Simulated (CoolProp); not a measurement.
The fluid at 335.42 K and 0.00594 MPa expands adiabatically to 0.000576 MPa with isentropic efficiency 0.9. The same conditions are run with several fluids, on thermodynamics alone (safety and materials aside).

Model: reference Helmholtz-energy equation of state of each fluid (toluene: Lemmon 2006; 1-butene: Lemmon 2005; cis-2-butene: Lemmon 2005; diethyl ether: Thol 2014; fluoroethane (R161): Wu 2012), in CoolProp.

| fluid | work (kJ/kg) | final temperature (K) | final density (kg/m³) |
|---|---|---|---|
| toluene | 58.2 | 285.6 | 0.0224 |
| 1-butene | 93.6 | 274.7 | 0.0142 |
| cis-2-butene | 93.1 | 271.6 | [?] |
| diethyl ether | [?] | 291.7 | 0.0176 |
| fluoroethane (R161) | 104 | 250.2 | [?] |

Question: Fill in the missing entries.

Answer: 
- cis-2-butene, final density (kg/m³): 0.0143
- diethyl ether, work (kJ/kg): 73.1
- fluoroethane (R161), final density (kg/m³): 0.0133
